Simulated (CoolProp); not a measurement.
The fluid at 293.15 K and 1.28 MPa (liquid) is heated at constant pressure to 305.9 K. The same conditions are run with several fluids, on thermodynamics alone (safety and materials aside).

Values from CoolProp's reference Helmholtz-energy equation of state of each fluid (vinyl chloride: Thol 2022; R11: Jacobsen 1992; CF3OCH3 (HFE-143m): Akasaka 2012; c-C4F8 (RC318): Platzer 1990; tetradecamethylhexasiloxane (MD4M): Thol 2019). The equations of Platzer and Polt are older, rougher fits.

| fluid | heat (kJ/kg) | final density (kg/m³) |
|---|---|---|
| vinyl chloride | 19.5 | [?] |
| R11 | [?] | [?] |
| CF3OCH3 (HFE-143m) | [?] | 1070 |
| c-C4F8 (RC318) | 14.2 | [?] |
| tetradecamethylhexasiloxane (MD4M) | [?] | [?] |

Q: Fill in the missing entries.

A: 
- vinyl chloride, final density (kg/m³): 886
- R11, heat (kJ/kg): 11.2
- R11, final density (kg/m³): 1460
- CF3OCH3 (HFE-143m), heat (kJ/kg): 18.8
- c-C4F8 (RC318), final density (kg/m³): 1470
- tetradecamethylhexasiloxane (MD4M), heat (kJ/kg): 21.8
- tetradecamethylhexasiloxane (MD4M), final density (kg/m³): 881
